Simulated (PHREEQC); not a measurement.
Part of a PHREEQC output (ion-association model, wateq4f.dat) (species under 1e-09 mol/kgw left out):

```
Initial solution 1.

-----------------------------Solution composition------------------------------

	Elements           Molality       Moles

	Cl                6.500e-04   6.500e-04
	Cu(2)             2.200e-02   2.200e-02
	N(5)              3.700e-04   3.700e-04
	Na                6.500e-04   6.500e-04
	S(6)              2.200e-02   2.200e-02

----------------------------Description of solution----------------------------

                                       pH  =   3.659      Charge balance
                                       pe  =   4.000
                        Activity of water  =   0.999
                 Ionic strength (mol/kgw)  =   5.827e-02
                       Mass of water (kg)  =   1.000e+00
                 Total alkalinity (eq/kg)  =  -3.700e-04
                       Temperature (°C)  =   5.00
                  Electrical balance (eq)  =   1.903e-10
 Percent error, 100*(Cat-|An|)/(Cat+|An|)  =   0.00
                               Iterations  =  11
                                  Total H  = 1.110128e+02
                                  Total O  = 5.559533e+01

----------------------------Distribution of species----------------------------

                                               Log       Log       Log    mole V
   Species          Molality    Activity  Molality  Activity     Gamma  cm³/mol

   H+              2.574e-04   2.192e-04    -3.589    -3.659    -0.070      0.00
   H2O             5.551e+01   9.993e-01     1.744    -0.000     0.000     18.02
Cl            6.500e-04
   Cl-             6.459e-04   5.217e-04    -3.190    -3.283    -0.093     (0)
   CuCl+           4.127e-06   3.348e-06    -5.384    -5.475    -0.091     (0)
Cu(2)         2.200e-02
   Cu+2            1.438e-02   6.812e-03    -1.842    -2.167    -0.324     (0)
   CuSO4           7.620e-03   7.723e-03    -2.118    -2.112     0.006     (0)
   CuCl+           4.127e-06   3.348e-06    -5.384    -5.475    -0.091     (0)
   CuOH+           3.828e-07   3.106e-07    -6.417    -6.508    -0.091     (0)
   Cu2(OH)2+2      1.124e-08   5.024e-09    -7.949    -8.299    -0.350     (0)
   Cu(OH)2         2.920e-09   2.959e-09    -8.535    -8.529     0.006     (0)
N(5)          3.700e-04
   NO3-            3.700e-04   2.962e-04    -3.432    -3.528    -0.097     (0)
Na            6.500e-04
   Na+             6.323e-04   5.182e-04    -3.199    -3.285    -0.086     (0)
   NaSO4-          1.770e-05   1.460e-05    -4.752    -4.836    -0.084     (0)
S(6)          2.200e-02
   SO4-2           1.425e-02   6.439e-03    -1.846    -2.191    -0.345     (0)
   CuSO4           7.620e-03   7.723e-03    -2.118    -2.112     0.006     (0)
   HSO4-           1.130e-04   9.222e-05    -3.947    -4.035    -0.088     (0)
   NaSO4-          1.770e-05   1.460e-05    -4.752    -4.836    -0.084     (0)

------------------------------Saturation indices-------------------------------

  Phase               SI** log IAP   log K(278 K,   1 atm)

  Antlerite        -2.35      5.94    8.29  Cu3(OH)4SO4
  Atacamite        -4.96      3.36    8.33  Cu2(OH)3Cl
  Brochantite      -4.24     11.10   15.34  Cu4(OH)6SO4
  Chalcanthite     -1.64     -4.36   -2.72  CuSO4:5H2O
  Cu(OH)2          -4.29      5.15    9.44  Cu(OH)2
  Cu2(OH)3NO3      -7.04      3.11   10.15  Cu2(OH)3NO3
  CuOCuSO4        -12.61      0.79   13.40  CuO:CuSO4
  CuSO4            -8.32     -4.36    3.97  CuSO4
  H2(g)           -15.32    -18.38   -3.06  H2
  H2O(g)           -2.06     -0.00    2.06  H2O
  Halite           -8.10     -6.57    1.53  NaCl
  Langite          -7.78     11.10   18.88  Cu4(OH)6SO4:H2O
  Melanothallite  -13.11     -8.73    4.38  CuCl2
  Mirabilite       -6.65     -8.77   -2.11  Na2SO4:10H2O
  O2(g)           -59.83    -62.55   -2.71  O2
  Tenorite         -3.27      5.15    8.42  CuO
  Thenardite       -8.61     -8.76   -0.15  Na2SO4

**For a gas, SI = log10(fugacity). Fugacity = pressure * phi / 1 atm.
  For ideal gases, phi = 1.
```

**Question.** What share of the S does its main species hold, and what mean charge does dissolved S carry?

**Answer.** SO4-2 holds 65 % of the S; over all its species the charge per S is -1.30.

Precipitation was switched off in this run. Complexes and solids missing from the database can't appear. At this temperature some constants are extrapolated from 25 °C, and those without enthalpy data are left unchanged. Rows of some solids may be left out of the saturation table. The pe isn't typed and stays at its default of 4, so the indices of metals, sulfur and redox gases mean little. Solids whose constants lack an enthalpy keep their 25 °C log K in the table.
